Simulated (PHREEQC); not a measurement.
PHREEQC input (ion-association model, phreeqc.dat):

```
SOLUTION 1
  temp 30
  units mol/kgw
  pH 7 charge
  F 0.01136
  Na 0.00012
  Si 4e-05
  Cl 0.062
  C(4) 1 CO2(g) -3.5
END
```

Output (species under 1e-08 mol/kgw left out):

```
Initial solution 1.

-----------------------------Solution composition------------------------------

	Elements           Molality       Moles

	C(4)              9.314e-06   9.314e-06  Equilibrium with CO2(g)
	Cl                6.200e-02   6.200e-02
	F                 1.136e-02   1.136e-02
	Na                1.200e-04   1.200e-04
	Si                4.000e-05   4.000e-05

----------------------------Description of solution----------------------------

                                       pH  =   1.281      Charge balance
                                       pe  =   4.000
    Specific Conductance (µS/cm,  30°C)  = 25363
                        Density (g/cm³)  =   0.99685
                               Volume (L)  =   1.00566
                        Activity of water  =   0.998
                 Ionic strength (mol/kgw)  =   6.229e-02
                       Mass of water (kg)  =   1.000e+00
                 Total alkalinity (eq/kg)  =  -7.324e-02
                       Total CO2 (mol/kg)  =   9.314e-06
                       Temperature (°C)  =  30.00
                  Electrical balance (eq)  =  -3.174e-15
 Percent error, 100*(Cat-|An|)/(Cat+|An|)  =  -0.00
                               Iterations  =  21
                                  Total H  = 1.110855e+02
                                  Total O  = 5.550624e+01

----------------------------Distribution of species----------------------------

                                               Log       Log       Log    mole V
   Species          Molality    Activity  Molality  Activity     Gamma  cm³/mol

   H+              6.213e-02   5.242e-02    -1.207    -1.281    -0.074      0.00
   H2O             5.551e+01   9.977e-01     1.744    -0.001     0.000     18.09
C(4)          9.314e-06
   CO2             9.314e-06   9.449e-06    -5.031    -5.025     0.006     34.68
Cl            6.200e-02
   Cl-             6.200e-02   4.949e-02    -1.208    -1.305    -0.098     18.40
F             1.136e-02
   HF              1.095e-02   1.110e-02    -1.961    -1.954     0.006     12.71
   F-              1.623e-04   1.290e-04    -3.790    -3.889    -0.100     -1.07
   SiF6-2          3.950e-05   1.708e-05    -4.403    -4.767    -0.364     43.68
   HF2-            7.058e-06   5.696e-06    -5.151    -5.244    -0.093     22.47
Na            1.200e-04
   Na+             1.200e-04   9.730e-05    -3.921    -4.012    -0.091     -0.94
Si            4.000e-05
   SiF6-2          3.950e-05   1.708e-05    -4.403    -4.767    -0.364     43.68
   H4SiO4          4.987e-07   5.059e-07    -6.302    -6.296     0.006     51.69

------------------------------Saturation indices-------------------------------

  Phase               SI** log IAP   log K(303 K,   1 atm)

  Chalcedony       -2.80     -6.29   -3.49  SiO2
  CO2(g)           -3.50     -5.02   -1.52  CO2	 Pressure   0.0 atm, phi 1.000
  H2(g)           -10.62    -13.73   -3.11  H2
  H2O(g)           -1.38     -0.00    1.38  H2O
  Halite           -6.89     -5.32    1.57  NaCl
  O2(g)           -60.40    -63.33   -2.93  O2
  Quartz           -2.39     -6.29   -3.91  SiO2
  SiO2(a)          -3.62     -6.29   -2.67  SiO2

**For a gas, SI = log10(fugacity). Fugacity = pressure * phi / 1 atm.
  For ideal gases, phi = 1.
```

No solid was allowed to form. SiF6-2 is the database's only silicon fluoride. Rows of some solids may be left out of the saturation table. The pe isn't typed and stays at its default of 4, so the indices of metals, sulfur and redox gases mean little.
